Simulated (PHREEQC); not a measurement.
PHREEQC input (Pitzer model, pitzer.dat):

```
SOLUTION 1
  temp 25
  pressure 100
  units mol/kgw
  pH 7 charge
  Br 0.19
  Cl 3.1e-05
  K 3.1e-05
END
```

Output (species under 1e-10 mol/kgw left out):

```
Initial solution 1.

-----------------------------Solution composition------------------------------

	Elements           Molality       Moles

	Br                1.900e-01   1.900e-01
	Cl                3.100e-05   3.100e-05
	K                 3.100e-05   3.100e-05

----------------------------Description of solution----------------------------

                                       pH  =   0.800      Charge balance
                                       pe  =   4.000
    Specific Conductance (µS/cm,  25°C)  = 64146
                        Density (g/cm³)  =   1.01203
                               Volume (L)  =   1.00330
                        Activity of water  =   0.993
                 Ionic strength (mol/kgw)  =   1.900e-01
                       Mass of water (kg)  =   1.000e+00
                 Total alkalinity (eq/kg)  =  -1.900e-01
                       Temperature (°C)  =  25.00
                           Pressure (atm)  = 100.00
                  Electrical balance (eq)  =  -4.793e-13
 Percent error, 100*(Cat-|An|)/(Cat+|An|)  =  -0.00
                               Iterations  =  12
                         Gamma iterations  =   3
                      Osmotic coefficient  =   0.95436
                         Density of water  =   1.00148
                                  Total H  = 1.112024e+02
                                  Total O  = 5.550622e+01

----------------------------Distribution of species----------------------------

                                                    MacInnes  MacInnes
                                MacInnes       Log       Log       Log    mole V
   Species          Molality    Activity  Molality  Activity     Gamma  cm³/mol

   H+              1.900e-01   1.585e-01    -0.721    -0.800    -0.079      0.00
   H2O             5.551e+01   9.935e-01     1.744    -0.003     0.000     17.99
Br            1.900e-01
   Br-             1.900e-01   1.400e-01    -0.721    -0.854    -0.133     25.17
Cl            3.100e-05
   Cl-             3.100e-05   2.237e-05    -4.509    -4.650    -0.142     18.50
K             3.100e-05
   K+              3.100e-05   2.384e-05    -4.509    -4.623    -0.114      9.65

------------------------------Saturation indices-------------------------------

  Phase               SI** log IAP   log K(298 K, 100 atm)

  H2O(g)           -1.47     -0.00    1.47  H2O
  Sylvite         -10.19     -9.27    0.92  KCl

**For a gas, SI = log10(fugacity). Fugacity = pressure * phi / 1 atm.
  For ideal gases, phi = 1.
```

Precipitation was switched off in this run. Species that the database lacks are ignored. Under pressure, the constants of complexes without a molar volume in the database are unreliable. Rows of some solids may be left out of the saturation table. The pe isn't typed and stays at its default of 4, so the indices of metals, sulfur and redox gases mean little. Solids without a molar volume get a wrong pressure term in the table.
